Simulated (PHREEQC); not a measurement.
Solution (25 °C): 13 mmol/kgw KI and 0.097 mmol/kgw MgSO4. Closed to the air; pH follows from the charge balance.

Computed with PHREEQC (ion-association model, wateq4f.dat).

```tsv
quantity	before	after
pH	6.99	6.63
HSO4- (mol/kgw)	6.40e-10	2.56e-9
```

Task: What was changed between the two runs?
(A) KI from 0.013 to 0.0065 mol/kgw
(B) MgSO4 replaced by Rb2SO4 at the same molality
(C) temperature from 25 to 50 °C
(D) KI replaced by KNO3 at the same molality
(E) MgSO4 replaced by NH4HSO4 at the same molality

Result: C, temperature from 25 to 50 °C

This is a speciation only: nothing precipitates in the calculation. At this temperature some constants are extrapolated from 25 °C, and those without enthalpy data are left unchanged.
